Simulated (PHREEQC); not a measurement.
0.09 g of hydrous ferric oxide (600 m²/g; 0.2 weak and 0.005 strong sites per Fe, Dzombak-Morel constants, diffuse double layer) in 1 kg of water with 0.01 mol/kgw of an inert sodium salt and 0.00061 mol/kgw NaAsO2, at 25 °C; the pH is set by adding NaOH or the inert anion's acid. No oxygen is let in. The system is closed to CO2. Nothing may precipitate in this run.

All values are PHREEQC results (ion-association model, wateq4f.dat), not measurements.

```tsv
pH	As sorbed (%)	surface charge σ (C/m²)	surface potential ψ (mV)
4	28.1	0.061	119
4.5	29.7	0.043	102
5	30.8	0.030	85
5.5	31.6	0.021	68
6	32.1	0.015	53
6.5	32.4	0.010	38
7	32.6	0.006	25
7.5	32.7	0.003	13
8	32.7	0.001	2
8.5	32.6	-0.002	-8
9	32.3	-0.005	-22
9.5	31.4	-0.011	-42
10	29.0	-0.022	-70
10.5	24.0	-0.043	-101
11	16.0	-0.079	-130
11.5	7.4	-0.137	-153
12	2.1	-0.222	-166
```
